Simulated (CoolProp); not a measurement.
The fluid at 427.67 K and 0.00707 MPa (gas) is heated at constant pressure to 486.1 K. The same conditions are run with several fluids, on thermodynamics alone (safety and materials aside).

Model: reference Helmholtz-energy equation of state of each fluid (n-dodecane: Lemmon 2004; R113: Marx 1992; decamethyltetrasiloxane (MD2M): Thol 2017; n-nonane: Lemmon 2006; ethylbenzene: Zhou 2012), in CoolProp.

```tsv
fluid	heat (kJ/kg)	final density (kg/m³)
n-dodecane	136	(withheld)
R113	(withheld)	(withheld)
decamethyltetrasiloxane (MD2M)	(withheld)	(withheld)
n-nonane	(withheld)	(withheld)
ethylbenzene	(withheld)	0.186
```

Task: Fill in the missing entries.

Result: 
- n-dodecane, final density (kg/m³): 0.299
- R113, heat (kJ/kg): 45.6
- R113, final density (kg/m³): 0.328
- decamethyltetrasiloxane (MD2M), heat (kJ/kg): 104
- decamethyltetrasiloxane (MD2M), final density (kg/m³): 0.546
- n-nonane, heat (kJ/kg): 137
- n-nonane, final density (kg/m³): 0.225
- ethylbenzene, heat (kJ/kg): 106
